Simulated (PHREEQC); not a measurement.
Part of a PHREEQC output (ion-association model, phreeqc.dat) (species under 1e-09 mol/kgw left out):

```
Initial solution 1.

-----------------------------Solution composition------------------------------

	Elements           Molality       Moles

	F                 2.920e-02   2.920e-02
	N(-3)             3.600e-03   3.600e-03
	P                 1.600e-03   1.600e-03

----------------------------Description of solution----------------------------

                                       pH  =   2.485      Charge balance
                                       pe  =   4.000
    Specific Conductance (µS/cm,  20°C)  = 1543
                        Density (g/cm³)  =   0.99860
                               Volume (L)  =   1.00221
                        Activity of water  =   0.999
                 Ionic strength (mol/kgw)  =   7.141e-03
                       Mass of water (kg)  =   1.000e+00
                 Total alkalinity (eq/kg)  =  -2.720e-02
                       Temperature (°C)  =  20.00
                  Electrical balance (eq)  =  -4.552e-13
 Percent error, 100*(Cat-|An|)/(Cat+|An|)  =  -0.00
                               Iterations  =   8
                                  Total H  = 1.110572e+02
                                  Total O  = 5.551262e+01

----------------------------Distribution of species----------------------------

                                               Log       Log       Log    mole V
   Species          Molality    Activity  Molality  Activity     Gamma  cm³/mol

   H+              3.541e-03   3.272e-03    -2.451    -2.485    -0.034      0.00
   H2O             5.551e+01   9.994e-01     1.744    -0.000     0.000     18.05
F             2.920e-02
   HF              2.273e-02   2.276e-02    -1.643    -1.643     0.001     12.26
   F-              5.546e-03   5.070e-03    -2.256    -2.295    -0.039     -1.34
   HF2-            4.639e-04   4.247e-04    -3.334    -3.372    -0.038     21.86
N(-3)         3.600e-03
   NH4+            3.600e-03   3.283e-03    -2.444    -2.484    -0.040     17.84
P             1.600e-03
   H2PO4-          1.130e-03   1.038e-03    -2.947    -2.984    -0.037     33.37
   H3PO4           4.697e-04   4.705e-04    -3.328    -3.327     0.001     47.12
   HPO4-2          2.704e-08   1.913e-08    -7.568    -7.718    -0.150      7.04

------------------------------Saturation indices-------------------------------

  Phase               SI** log IAP   log K(293 K,   1 atm)

  H2(g)           -13.01    -16.10   -3.09  H2
  H2O(g)           -1.63     -0.00    1.63  H2O
  NH3(g)          -11.30     -9.40    1.90  NH3
  O2(g)           -58.97    -61.83   -2.85  O2

**For a gas, SI = log10(fugacity). Fugacity = pressure * phi / 1 atm.
  For ideal gases, phi = 1.
```

**Question.** What share of the F does its main species hold, and what mean charge does dissolved F carry?

**Answer.** HF holds 78 % of the F; over all its species the charge per F is -0.21.

No solid was allowed to form. Complexes and solids missing from the database can't appear. Rows of some solids may be left out of the saturation table. The pe isn't typed and stays at its default of 4, so the indices of metals, sulfur and redox gases mean little. The printed conductance leaves out ions that have no diffusion coefficient in the database.
